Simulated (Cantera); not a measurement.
## Thermal oxidation and active oxidation of silicon: Si + CO₂ + N₂

Charge: 1 mol Si, 0.054 mol CO₂, a varied amount of N₂, held at 0.210 Pa.

Cantera equilibrium calculation (NASA polynomials, part measured and part estimated; ideal gas, pure solids and liquids). Candidate condensed phases: C, Si, SiC, SiO₂, Si₂N₂O, Si₃N₄; 34 gas species. N₂ is the only nitrogen source here; it is nearly inert below about 1500 K, so the nitride shown seldom forms there in practice. Mutual solubility and eutectic melting of coexisting phases are not modelled. Equilibrium is a limit: real reactors are often held back by kinetics, nucleation or transport.

Stable condensed phases:

```
T in K \ n(N₂) in mol
          69 110 150 190 230 260 300 340 380 420 460 500 540
   1523    A   B   B   B   B   B   B   B   B   B   B   B   B
   1473    A   A   A   A   A   A   A   B   B   B   B   B   B
   1423    A   A   A   A   A   A   A   A   A   A   A   A   A
   1373    A   A   A   A   A   A   A   A   A   A   A   A   A
   1323    C   C   C   C   C   C   C   C   C   C   C   C   C
   1273    D   D   D   D   D   D   D   C   C   C   C   C   C
   1223    D   D   D   D   D   D   D   D   D   D   D   D   D
   1173    D   D   D   D   D   D   D   D   D   D   D   D   D
   1123    D   D   D   D   D   D   D   D   D   D   D   D   D
   1073    D   D   D   D   D   D   D   D   D   D   D   D   D
   1023    D   D   D   D   D   D   D   D   D   D   D   D   D
    973    E   E   E   E   E   E   E   E   E   E   E   E   E
```

A: Si + SiC; B: SiC; C: SiC + Si₃N₄; D: SiC + Si₂N₂O + Si₃N₄; E: C + Si₂N₂O + Si₃N₄.
